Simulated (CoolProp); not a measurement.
The fluid at 430.86 K and 0.612 MPa flows at 0.52 m/s in a round tube of 4.6 mm bore and 15 µm roughness, fully developed (64/Re and Nu = 3.66 if laminar; Colebrook and Gnielinski if turbulent). The same conditions are run with several fluids, on thermodynamics alone (safety and materials aside).

Values from CoolProp's reference Helmholtz-energy equation of state of each fluid (CHF3 (R23): Penoncello 2003; R123: Younglove 1994; normal hydrogen: Leachman 2009).

```
fluid            Reynolds number  Darcy friction factor  pressure drop (Pa/m)  heat-transfer coefficient (W/(m² K))  mass flow (kg/h)
---------------  ---------------  ---------------------  --------------------  ------------------------------------  ----------------
CHF3 (R23)                  1390                 0.0460                   ___                                  16.9             0.377
R123                        4430                 0.0420                  34.9                                  60.6             0.878
normal hydrogen             71.5                  0.895                  9.03                                   ___               ___
```

Task: Fill in the missing entries.

Result: 
- CHF3 (R23), pressure drop (Pa/m): 16.4
- normal hydrogen, heat-transfer coefficient (W/(m² K)): 194
- normal hydrogen, mass flow (kg/h): 0.0107

Transport values come from each fluid's own correlations.
